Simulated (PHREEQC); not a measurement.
PHREEQC input (ion-association model, wateq4f.dat):

```
SOLUTION_SPECIES
  PO4-3 + 3H+ = H3PO4  # constants of phreeqc.dat
    -log_k 21.721
    -delta_h -10.1 kJ
SOLUTION 1
  temp 25
  units mol/kgw
  pH 7 charge
  P 0.28011
  K 0.00022
  C(4) 1 CO2(g) -3.5
END
```

Output:

```
Initial solution 1.

-----------------------------Solution composition------------------------------

	Elements           Molality       Moles

	C(4)              1.065e-05   1.065e-05  Equilibrium with CO2(g)
	K                 2.200e-04   2.200e-04
	P                 2.801e-01   2.801e-01

----------------------------Description of solution----------------------------

                                       pH  =   1.393      Charge balance
                                       pe  =   4.000
                        Activity of water  =   0.994
                 Ionic strength (mol/kgw)  =   4.749e-02
                       Mass of water (kg)  =   1.000e+00
                 Total alkalinity (eq/kg)  =  -2.799e-01
                       Total CO2 (mol/kg)  =   1.065e-05
                       Temperature (°C)  =  25.00
                  Electrical balance (eq)  =  -8.949e-14
 Percent error, 100*(Cat-|An|)/(Cat+|An|)  =  -0.00
                               Iterations  =  18
                                  Total H  = 1.118525e+02
                                  Total O  = 5.662668e+01

----------------------------Distribution of species----------------------------

                                               Log       Log       Log    mole V
   Species          Molality    Activity  Molality  Activity     Gamma  cm³/mol

   H+              4.727e-02   4.046e-02    -1.325    -1.393    -0.068      0.00
   OH-             3.020e-13   2.461e-13   -12.520   -12.609    -0.089     (0)
   H2O             5.551e+01   9.944e-01     1.744    -0.002     0.000     18.07
C(4)          1.065e-05
   CO2             1.065e-05   1.077e-05    -4.973    -4.968     0.005     (0)
   HCO3-           1.416e-10   1.177e-10    -9.849    -9.929    -0.080     (0)
   CO3-2           2.855e-19   1.364e-19   -18.544   -18.865    -0.321     (0)
H(0)          2.292e-14
   H2              1.146e-14   1.159e-14   -13.941   -13.936     0.005     (0)
K             2.200e-04
   K+              2.200e-04   1.796e-04    -3.658    -3.746    -0.088     (0)
   KHPO4-          2.552e-11   2.122e-11   -10.593   -10.673    -0.080     (0)
O(0)          0.000e+00
   O2              0.000e+00   0.000e+00   -64.517   -64.513     0.005     (0)
P             2.801e-01
   H3PO4           2.326e-01   2.352e-01    -0.633    -0.629     0.005     (0)
   H2PO4-          4.749e-02   3.948e-02    -1.323    -1.404    -0.080     (0)
   HPO4-2          1.288e-07   6.060e-08    -6.890    -7.218    -0.327     (0)
   KHPO4-          2.552e-11   2.122e-11   -10.593   -10.673    -0.080     (0)
   PO4-3           3.682e-18   6.753e-19   -17.434   -18.171    -0.737     (0)

------------------------------Saturation indices-------------------------------

  Phase               SI** log IAP   log K(298 K,   1 atm)

  CO2(g)           -3.50     -4.97   -1.47  CO2
  H2(g)           -10.79    -13.94   -3.15  H2
  H2O(g)           -1.51     -0.00    1.51  H2O
  O2(g)           -61.62    -64.51   -2.89  O2

**For a gas, SI = log10(fugacity). Fugacity = pressure * phi / 1 atm.
  For ideal gases, phi = 1.
```

This is a speciation only: nothing precipitates in the calculation. Complexes and solids missing from the database can't appear. H3PO4, which wateq4f.dat lacks, is added to it with the constant of phreeqc.dat. Rows of some solids may be left out of the saturation table. The pe isn't typed and stays at its default of 4, so the indices of metals, sulfur and redox gases mean little.
